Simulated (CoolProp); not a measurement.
Values from CoolProp's reference Helmholtz-energy equation of state, Akasaka 2012.

Give the vapour pressure (MPa), liquid density (kg/m³), vapour density (kg/m³), enthalpy of vaporisation (kJ/kg) of saturated CF3OCH3 (HFE-143m) at -1.15, 1.25, 20.35 °C.


```
T (°C)  p (MPa)  liquid density (kg/m³)  vapour density (kg/m³)  enthalpy of vaporisation (kJ/kg)
------  -------  ----------------------  ----------------------  --------------------------------
-1.15     0.246                    1170                    12.0                               199
1.25      0.268                    1170                    13.0                               197
20.35     0.500                    1110                    23.9                               182
```
